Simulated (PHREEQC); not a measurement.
PHREEQC input (ion-association model, wateq4f.dat):

```
SOLUTION 1
  temp 25
  units mmol/kgw
  pH 7 charge
  N(5) 6.5
  Na 6.5
END
```

Output (species under 1e-12 mol/kgw left out):

```
Initial solution 1.

-----------------------------Solution composition------------------------------

	Elements           Molality       Moles

	N(5)              6.500e-03   6.500e-03
	Na                6.500e-03   6.500e-03

----------------------------Description of solution----------------------------

                                       pH  =   6.998      Charge balance
                                       pe  =   4.000
                        Activity of water  =   1.000
                 Ionic strength (mol/kgw)  =   6.500e-03
                       Mass of water (kg)  =   1.000e+00
                 Total alkalinity (eq/kg)  =   1.936e-19
                       Temperature (°C)  =  25.00
                  Electrical balance (eq)  =  -5.827e-13
 Percent error, 100*(Cat-|An|)/(Cat+|An|)  =  -0.00
                               Iterations  =   3
                                  Total H  = 1.110124e+02
                                  Total O  = 5.552572e+01

----------------------------Distribution of species----------------------------

                                               Log       Log       Log    mole V
   Species          Molality    Activity  Molality  Activity     Gamma  cm³/mol

   OH-             1.085e-07   9.953e-08    -6.964    -7.002    -0.038     (0)
   H+              1.085e-07   1.006e-07    -6.964    -6.998    -0.033      0.00
   H2O             5.551e+01   9.998e-01     1.744    -0.000     0.000     18.07
N(5)          6.500e-03
   NO3-            6.500e-03   5.954e-03    -2.187    -2.225    -0.038     (0)
Na            6.500e-03
   Na+             6.500e-03   5.973e-03    -2.187    -2.224    -0.037     (0)

------------------------------Saturation indices-------------------------------

  Phase               SI** log IAP   log K(298 K,   1 atm)

  H2(g)           -22.00    -25.15   -3.15  H2
  H2O(g)           -1.51     -0.00    1.51  H2O
  O2(g)           -39.20    -42.09   -2.89  O2

**For a gas, SI = log10(fugacity). Fugacity = pressure * phi / 1 atm.
  For ideal gases, phi = 1.
```

This is a speciation only: nothing precipitates in the calculation. Rows of some solids may be left out of the saturation table. The pe isn't typed and stays at its default of 4, so the indices of metals, sulfur and redox gases mean little.
